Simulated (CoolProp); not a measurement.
n-dodecane at 451.93 K and 1.78 MPa flows at 1.6 m/s in a round tube of 25 mm bore and 0.25 µm roughness, fully developed (64/Re and Nu = 3.66 if laminar; Colebrook and Gnielinski if turbulent). Each further row changes one setting.

Model: reference Helmholtz-energy equation of state, Lemmon 2004, in CoolProp. It is a short technical equation, of lower accuracy than the large ones.

```csv
case,Reynolds number,Darcy friction factor,pressure drop (Pa/m),heat-transfer coefficient (W/(m² K)),mass flow (kg/h)
as stated,94600,0.0183,?,?,1780
velocity 3.2 m/s,189000,?,2050,?,?
diameter 50 mm,189000,?,256,2190,7130
```

**Question.** Some entries are withheld; supply them.

**Answer.** 
- as stated, pressure drop (Pa/m): 589
- as stated, heat-transfer coefficient (W/(m² K)): 2400
- velocity 3.2 m/s, Darcy friction factor: 0.0159
- velocity 3.2 m/s, heat-transfer coefficient (W/(m² K)): 4390
- velocity 3.2 m/s, mass flow (kg/h): 3570
- diameter 50 mm, Darcy friction factor: 0.0158

Viscosity comes from a separate model (Huber 2004). Thermal conductivity comes from a separate model (Huber 2004).
